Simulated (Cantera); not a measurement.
An adiabatic, constant-pressure homogeneous reactor starts with 12.3 % C₂H₄, 18.4 % O₂, 69.3 % N₂, at 1500 K and 503 Torr.

Detailed kinetics in Cantera: GRI-Mech 3.0 (53 species, 325 reactions). GRI-Mech 3.0 was tuned for natural gas; its chemistry of ethylene as a main component is partial and can be far from experiment.

x: mole fraction; the columns are a selection and need not sum to one.

| t (s) | T (K) | x C₂H₄ | x O₂ | x HCN | x HO₂ | x CH₂O | x C₂H₂ |
|---|---|---|---|---|---|---|---|
| 2.00e-6 | 1500 | 0.123 | 0.184 | <1e-12 | ___ | 2.13e-9 | 2.01e-6 |
| 9.25e-6 | 1500 | 0.123 | 0.184 | <1e-12 | ___ | 1.40e-7 | 9.37e-6 |
| 4.28e-5 | 2160 | 0.0144 | 0.0673 | 6.51e-6 | ___ | 0.00113 | 0.0239 |
| 0.000198 | 2823 | 9.74e-11 | 4.81e-5 | 0.000143 | ___ | 4.05e-8 | 1.96e-6 |
| 0.000917 | 2744 | <1e-12 | 0.000147 | 1.38e-7 | ___ | 6.36e-9 | <1e-12 |
| 0.00424 | 2722 | <1e-12 | 0.000182 | 9.36e-8 | 9.72e-8 | 5.60e-9 | <1e-12 |
| 0.0196 | 2722 | <1e-12 | 0.000181 | 9.52e-8 | 9.72e-8 | 5.60e-9 | <1e-12 |
| 0.0908 | 2722 | <1e-12 | 0.000181 | 9.52e-8 | 9.72e-8 | 5.60e-9 | <1e-12 |
| 0.420 | 2722 | <1e-12 | 0.000181 | 9.52e-8 | 9.72e-8 | 5.60e-9 | <1e-12 |
| 1.95 | 2722 | <1e-12 | 0.000181 | 9.52e-8 | 9.72e-8 | 5.60e-9 | <1e-12 |
| 9.00 | 2722 | <1e-12 | 0.000181 | 9.52e-8 | 9.72e-8 | 5.60e-9 | <1e-12 |

Q: Complete the blanks.

A: 
- 2.00e-6, x HO₂: 4.82e-9
- 9.25e-6, x HO₂: 3.53e-7
- 4.28e-5, x HO₂: 0.000265
- 0.000198, x HO₂: 3.87e-8
- 0.000917, x HO₂: 8.62e-8
